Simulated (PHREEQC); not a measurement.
PHREEQC input (ion-association model, phreeqc.dat):

```
SOLUTION 1
  temp 35
  units mol/kgw
  pH 7 charge
  Li 0.0015
  C(4) 0.024
END
```

Output (species under 1e-12 mol/kgw left out):

```
Initial solution 1.

-----------------------------Solution composition------------------------------

	Elements           Molality       Moles

	C(4)              2.400e-02   2.400e-02
	Li                1.500e-03   1.500e-03

----------------------------Description of solution----------------------------

                                       pH  =   5.118      Charge balance
                                       pe  =   4.000
    Specific Conductance (µS/cm,  35°C)  = 153
                        Density (g/cm³)  =   0.99430
                               Volume (L)  =   1.00683
                        Activity of water  =   1.000
                 Ionic strength (mol/kgw)  =   1.508e-03
                       Mass of water (kg)  =   1.000e+00
                 Total alkalinity (eq/kg)  =   1.500e-03
                       Total CO2 (mol/kg)  =   2.400e-02
                       Temperature (°C)  =  35.00
                  Electrical balance (eq)  =  -4.591e-15
 Percent error, 100*(Cat-|An|)/(Cat+|An|)  =  -0.00
                               Iterations  =   7
                                  Total H  = 1.110139e+02
                                  Total O  = 5.555572e+01

----------------------------Distribution of species----------------------------

                                               Log       Log       Log    mole V
   Species          Molality    Activity  Molality  Activity     Gamma  cm³/mol

   H+              7.941e-06   7.618e-06    -5.100    -5.118    -0.018      0.00
   OH-             2.868e-09   2.744e-09    -8.542    -8.562    -0.019     -3.84
   H2O             5.551e+01   9.996e-01     1.744    -0.000     0.000     18.12
C(4)          2.400e-02
   CO2             2.247e-02   2.247e-02    -1.648    -1.648     0.000     34.92
   HCO3-           1.508e-03   1.444e-03    -2.822    -2.840    -0.019     25.27
   (CO2)2          1.266e-05   1.266e-05    -4.898    -4.897     0.000     69.83
   CO3-2           1.261e-08   1.060e-08    -7.899    -7.975    -0.075     -4.83
Li            1.500e-03
   Li+             1.500e-03   1.437e-03    -2.824    -2.843    -0.019     -1.66

------------------------------Saturation indices-------------------------------

  Phase               SI** log IAP   log K(308 K,   1 atm)

  CO2(g)           -0.07     -1.65   -1.58  CO2
  H2(g)           -18.31    -21.43   -3.12  H2
  H2O(g)           -1.26     -0.00    1.26  H2O
  O2(g)           -43.44    -46.40   -2.96  O2

**For a gas, SI = log10(fugacity). Fugacity = pressure * phi / 1 atm.
  For ideal gases, phi = 1.
```

This is a speciation only: nothing precipitates in the calculation. Rows of some solids may be left out of the saturation table. The pe isn't typed and stays at its default of 4, so the indices of metals, sulfur and redox gases mean little. Solids whose constants lack an enthalpy keep their 25 °C log K in the table.
